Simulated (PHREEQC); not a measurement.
PHREEQC input (ion-association model, wateq4f.dat):

```
SOLUTION_SPECIES
  PO4-3 + 3H+ = H3PO4  # constants of phreeqc.dat
    -log_k 21.721
    -delta_h -10.1 kJ
SOLUTION 1
  temp 25
  units mol/kgw
  pH 7 charge
END
SELECTED_OUTPUT 1
  -reset false
  -pH true
  -pe true
  -ionic_strength true
  -water true
  -totals C P Pb C(-4) C(4)
  -molalities H+ CO3-2 PO4-3 Pb+2 HPO4-2 H2PO4- CO2 HCO3- O2 OH-
    Pb(CO3)2-2 PbOH+ Pb(OH)2 Pb(OH)3- Pb2OH+3 Pb3(OH)4+2 PbCO3 Pb(OH)4-2 PbHCO3+ H3PO4
  -equilibrium_phases Hxypyromorphite Pb(OH)2 Cerrusite Hydrocerrusite
PRINT
  -reset false
USE solution 1
EQUILIBRIUM_PHASES 1
  Hxypyromorphite 0 0.5
  Pb(OH)2 0 0
  Cerrusite 0 0
  Hydrocerrusite 0 0
  O2(g) -0.68 10
  CO2(g) -5 10
END
# ... the last block is repeated for the other 10 points of log pCO2 (atm)
```

Selected output (columns that matter, 11 of 11 rows; log pCO2 (atm) added in front):

```
log pCO2 (atm)	pH	mu	C	P	Pb	m_H+	m_Pb+2	m_H2PO4-	m_CO2	m_OH-	m_PbHCO3+	Hxypyromorphite
-5	6.7223	1.8915e-06	1.143e-06	3.4577e-07	5.7628e-07	1.8983e-07	5.2075e-07	2.6013e-07	3.4046e-07	5.2907e-08	3.289e-10	0.5
-4.5	6.4713	2.9947e-06	2.5008e-06	5.3589e-07	8.9315e-07	3.3852e-07	8.4105e-07	4.5225e-07	1.0766e-06	2.9692e-08	9.4116e-10	0.5
-4	6.2132	4.9151e-06	5.8925e-06	8.6561e-07	1.4427e-06	6.1361e-07	1.3914e-06	7.8526e-07	3.4045e-06	1.6399e-08	2.7133e-09	0.5
-3.5	5.9528	8.2334e-06	1.5092e-05	1.4314e-06	2.3856e-06	1.1184e-06	2.3301e-06	1.3549e-06	1.0766e-05	9.0109e-09	7.8712e-09	0.5
-3	5.6918	1.3954e-05	4.156e-05	2.3989e-06	3.9981e-06	2.0421e-06	3.9265e-06	2.3262e-06	3.4045e-05	4.945e-09	2.2925e-08	0.5
-2.5	5.4307	2.3811e-05	0.00012073	4.054e-06	6.7567e-06	3.7303e-06	6.6371e-06	3.984e-06	0.00010766	2.7143e-09	6.6906e-08	0.5
-2	5.1698	4.0805e-05	0.00036323	6.894e-06	1.149e-05	6.8136e-06	1.1234e-05	6.8232e-06	0.00034045	1.4911e-09	1.9536e-07	0.5
-1.5	4.9093	7.0143e-05	0.0011164	1.1796e-05	1.966e-05	1.2443e-05	1.9013e-05	1.1714e-05	0.0010766	8.2023e-10	5.6992e-07	0.5
-1	4.6491	0.00012089	0.0034745	2.0341e-05	3.3902e-05	2.2717e-05	3.2142e-05	2.0217e-05	0.0034045	4.5192e-10	1.6586e-06	0.49999
-0.5	4.3894	0.00020889	0.01089	3.5477e-05	5.9129e-05	4.1461e-05	5.418e-05	3.5213e-05	0.010766	2.495e-10	4.8049e-06	0.49999
0	4.1305	0.00036208	0.034266	6.2927e-05	0.00010488	7.5627e-05	9.0853e-05	6.2208e-05	0.034043	1.3811e-10	1.3816e-05	0.49998
```

H3PO4, which wateq4f.dat lacks, is added to it with the constant of phreeqc.dat. The database has no phosphate complexes of Pb.
